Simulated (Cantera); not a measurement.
Input: 1 mol TiN, 1.7 mol O2, 0.53 mol N2, held at 13.3 mbar.

Equilibrium computed with Cantera from the NASA thermochemical tables; the gas is ideal and each condensed phase is pure. Candidate condensed phases: Ti, TiN, TiO, TiO2, Ti2O3, Ti3O5, Ti4O7; 12 gas species. Equilibrium is a limit: real reactors are often held back by kinetics, nucleation or transport.

log p: log10 of the partial pressure in bar; n: condensed amount in mol.

```
T (°C)  log p N2  log p O2    log p NO     log p O  n TiO2(rutile)
------  --------  --------  ----------  ----------  --------------
800        -2.10     -2.27       -5.97      -10.04            1.00
900        -2.10     -2.27       -5.59       -8.99            1.00
1000       -2.10     -2.27       -5.27       -8.10            1.00
1100       -2.10     -2.27       -5.00       -7.34            1.00
1200       -2.10     -2.27       -4.76       -6.69            1.00
1300       -2.10     -2.27       -4.56       -6.12            1.00
1400       -2.10     -2.27  (withheld)  (withheld)            1.00
1500       -2.10     -2.27  (withheld)  (withheld)            1.00
1600       -2.10     -2.27       -4.07       -4.76           1.000
1700       -2.10     -2.27       -3.95       -4.40           1.000
```

**Question.** What belongs in the gaps?

**Answer.** 
- 1500, log p NO: -4.22
- 1500, log p O: -5.16
- 1400, log p NO: -4.38
- 1400, log p O: -5.61
